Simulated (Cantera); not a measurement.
Cantera run, input and output.

```python
import numpy as np
import cantera as ct

gas = ct.Solution("gri30.yaml")


def delay(T, t_max=10):
    gas.TPX = T, 101325, {'C2H4': 1, 'O2': 4.76, 'N2': 20.5}
    reactor = ct.IdealGasConstPressureReactor(gas, clone=False)
    net = ct.ReactorNet([reactor])
    net.rtol, net.atol = 1e-8, 1e-16
    while net.time < t_max:
        t_old, T_old = net.time, reactor.T
        net.step()
        if reactor.T > T + 400:  # ignition: a rise of 400 K
            return t_old + (T + 400 - T_old) / (reactor.T - T_old) * (net.time - t_old)
    return np.nan


taus = []
for T in [1248, 1323, 1398, 1473, 1548, 1623, 1698, 1773, 1848, 1923]:
    taus.append(delay(T))
    print(f"T0 = {T:6g} K   tau = {taus[-1]:.4e} s")
```

Output:

```
T0 =   1248 K   tau = 1.9870e-04 s
T0 =   1323 K   tau = 1.0437e-04 s
T0 =   1398 K   tau = 6.6338e-05 s
T0 =   1473 K   tau = 4.6336e-05 s
T0 =   1548 K   tau = 3.4279e-05 s
T0 =   1623 K   tau = 2.6374e-05 s
T0 =   1698 K   tau = 2.0881e-05 s
T0 =   1773 K   tau = 1.6894e-05 s
T0 =   1848 K   tau = 1.3901e-05 s
T0 =   1923 K   tau = 1.1592e-05 s
```

Computed with Cantera and GRI-Mech 3.0 (53 species, 325 reactions). GRI-Mech 3.0 was tuned for natural gas; its chemistry of ethylene as a main component is partial and can be far from experiment. Where the delays flatten at high temperature, the 400 K rule measures the pace of heat release, not the induction time.
